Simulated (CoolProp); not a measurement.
The fluid at 293.15 K and 8.52 MPa is throttled through a valve to 0.521 MPa with no heat exchange. The same conditions are run with several fluids, on thermodynamics alone (safety and materials aside).

The numbers come from the reference Helmholtz-energy equation of state of each fluid (sulfur hexafluoride: Guder 2009; R143a: Lemmon and Jacobsen 2000; propylene glycol: Eisenbach 2021; cis-2-butene: Lemmon 2005; R1234ze(E): Thol 2016) in CoolProp.

```tsv
fluid	temperature change (K)	final phase	final density (kg/m³)
sulfur hexafluoride	-48.4	two-phase, vapour fraction 0.462	89.9
R143a	(withheld)	two-phase, vapour fraction 0.199	(withheld)
propylene glycol	(withheld)	liquid	1030
cis-2-butene	(withheld)	liquid	(withheld)
R1234ze(E)	+1.3	liquid	(withheld)
```

Problem. Fill in the missing entries.

Solution. 
- R143a, temperature change (K): -25.5
- R143a, final density (kg/m³): 106
- propylene glycol, temperature change (K): +2.5
- cis-2-butene, temperature change (K): +2.7
- cis-2-butene, final density (kg/m³): 619
- R1234ze(E), final density (kg/m³): 1180
